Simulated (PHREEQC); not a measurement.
Predominance of Al at 25 °C: total Al 1e-05 mol/kgw, in an inert sodium salt; pH is set by adding NaOH or an inert acid, and the ionic strength runs from 0.0010 to 0.53 mol/kgw over the map. No CO2 enters from the air. The second axis is log10 of total S(6) in mol/kgw; Al is present as Al, under 0.21 atm of O2. Solids allowed: Gibbsite, Basaluminite. Others were left out.  Each point names the form that holds most of the Al.

Model: ion-association model, wateq4f.dat, run in PHREEQC.

```
log total S(6) | pH from 1 to 9 in steps of 0.67
  -0.9 | cccccccaaaaaa
 -1.32 | cccccccaaaaaa
 -1.73 | bcccccaaaaaaa
 -2.15 | bcccccaaaaaaa
 -2.57 | bbccccaaaaaaa
 -2.98 | bbbcccaaaaaaa
  -3.4 | bbbbbbaaaaaaa
 -3.82 | bbbbbbaaaaaaa
 -4.23 | bbbbbbaaaaaaa
 -4.65 | bbbbbbaaaaaaa
 -5.07 | bbbbbbaaaaaaa
 -5.48 | bbbbbbaaaaaaa
  -5.9 | bbbbbbaaaaaaa
```

Key: a = Gibbsite (solid), b = Al+3, c = AlSO4+.

Phases and species missing from the database can't appear, and slow reactions may keep a real system off this map.
